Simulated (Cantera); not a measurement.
A perfectly stirred reactor is fed with 2.23 % C2H4, 8.16 % O2, 89.6 % N2, equivalence ratio 0.82, at 9.40 bar; it is adiabatic with a 475 K inlet, and is followed from long to short residence time, starting on the burning branch (τ in s: 0.16, 0.072, 0.032, 0.014, 0.0064, 0.0029, 0.0013, 0.00058, 0.00026, 0.00012, 5.2e-05, 2.3e-05, 1e-05).

Model: GRI-Mech 3.0 (53 species, 325 reactions), integrated in Cantera. GRI-Mech 3.0 was tuned for natural gas; its chemistry of ethylene as a main component is partial and can be far from experiment.

One state of this run: T (K) = 1347; x C2H4 = 4.34e-5; x O2 = 0.0154; x CO2 = 0.0434; x C2H = 1.07e-10; x HCO = 5.81e-9. x: mole fraction; the columns are a selection and need not sum to one.

**Question.** Which value of τ (s) does it belong to?
(A) 0.00012
(B) 0.0029
(C) 0.00026
(D) 0.072

**Answer.** D, 0.072
